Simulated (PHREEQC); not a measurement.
Predominance of Fe at 25 °C: total Fe 3e-05 mol/kgw, in an inert sodium salt; pH is set by adding NaOH or an inert acid, and the ionic strength runs from 0.10 to 0.63 mol/kgw over the map. No CO2 enters from the air. The second axis is log10 of total S(6) in mol/kgw; Fe is present as Fe(3), under 0.21 atm of O2. Only these solids could form: Hematite, Jarosite-Na.  Each point names the form that holds most of the Fe.

Model: ion-association model, wateq4f.dat, run in PHREEQC.

```
log total S(6) | pH from 1 to 9 in steps of 0.67
  -0.9 | c c a a a a a a a a a a a
 -1.32 | c a a a a a a a a a a a a
 -1.73 | c a a a a a a a a a a a a
 -2.15 | b a a a a a a a a a a a a
 -2.57 | b a a a a a a a a a a a a
 -2.98 | b a a a a a a a a a a a a
  -3.4 | b a a a a a a a a a a a a
 -3.82 | b a a a a a a a a a a a a
 -4.23 | b a a a a a a a a a a a a
 -4.65 | b a a a a a a a a a a a a
 -5.07 | b a a a a a a a a a a a a
 -5.48 | b a a a a a a a a a a a a
  -5.9 | b a a a a a a a a a a a a
```

Key: a = Hematite (solid), b = Fe+3, c = FeSO4+.

Phases and species missing from the database can't appear, and slow reactions may keep a real system off this map.
